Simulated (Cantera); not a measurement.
A freely propagating, adiabatic, planar premixed flame of 7.75 % C2H6, 19.4 % O2, 72.9 % N2, equivalence ratio 1.4, unburnt at 475 K and 165 Torr; mixture-averaged transport, grid criteria slope 0.08 and curve 0.16, no radiation.

Cantera simulation using GRI-Mech 3.0 (53 species, 325 reactions); the numbers are that mechanism's predictions, not measurements. Burning velocities carry a grid error of a few per cent, more on coarse grids.

x: mole fraction of selected species; z is measured from the peak of heat release.

| z (mm) | T (K) | u (m/s) | x C2H6 | x O2 | x CH2CO | x H2O2 | x CH2O | x CH4 |
|---|---|---|---|---|---|---|---|---|
| -4.45 | 475 | 0.829 | 0.0773 | 0.193 | <1e-8 | (withheld) | 1.72e-7 | 1.39e-6 |
| -2.97 | 478 | 0.837 | 0.0769 | 0.192 | 1.52e-7 | (withheld) | 3.27e-6 | 1.66e-5 |
| -2.23 | 489 | 0.862 | 0.0763 | 0.190 | 1.23e-6 | (withheld) | 2.16e-5 | 7.68e-5 |
| -1.48 | 573 | 1.03 | 0.0732 | 0.181 | 2.24e-5 | (withheld) | 0.000266 | 0.000538 |
| -0.742 | 1031 | 1.92 | 0.0487 | 0.135 | 0.000387 | (withheld) | 0.00210 | 0.00325 |
| -0.371 | 1432 | 2.76 | 0.0190 | 0.0896 | 0.000973 | (withheld) | 0.00208 | 0.00533 |
| 0 | 1778 | 3.51 | 0.00125 | 0.0433 | 0.000789 | (withheld) | 0.000719 | 0.00357 |
| 0.371 | 1952 | 3.87 | 8.72e-6 | 0.0166 | 0.000155 | (withheld) | 0.000157 | 0.000792 |
| 0.742 | 2008 | 3.98 | 3.77e-8 | 0.00620 | 1.83e-5 | (withheld) | 3.08e-5 | 0.000113 |
| 1.48 | 2031 | 4.01 | <1e-8 | 0.00148 | 5.17e-7 | (withheld) | 1.09e-6 | 2.60e-6 |
| 2.97 | 2040 | 4.02 | <1e-8 | 0.000817 | <1e-8 | (withheld) | <1e-8 | 1.02e-8 |
| 5.93 | 2050 | 4.03 | <1e-8 | 0.000698 | <1e-8 | (withheld) | <1e-8 | <1e-8 |
| 11.9 | 2065 | 4.06 | <1e-8 | 0.000556 | <1e-8 | (withheld) | <1e-8 | <1e-8 |

### Question
Some entries are withheld; supply them.

### Answer

- -4.45, x H2O2: 4.91e-8
- -2.97, x H2O2: 6.67e-7
- -2.23, x H2O2: 3.30e-6
- -1.48, x H2O2: 2.07e-5
- -0.742, x H2O2: 4.53e-5
- -0.371, x H2O2: 1.79e-5
- 0, x H2O2: 1.27e-6
- 0.371, x H2O2: 1.62e-7
- 0.742, x H2O2: 3.30e-8
- 1.48, x H2O2: 1.81e-8
- 2.97, x H2O2: 1.58e-8
- 5.93, x H2O2: 1.41e-8
- 11.9, x H2O2: 1.18e-8
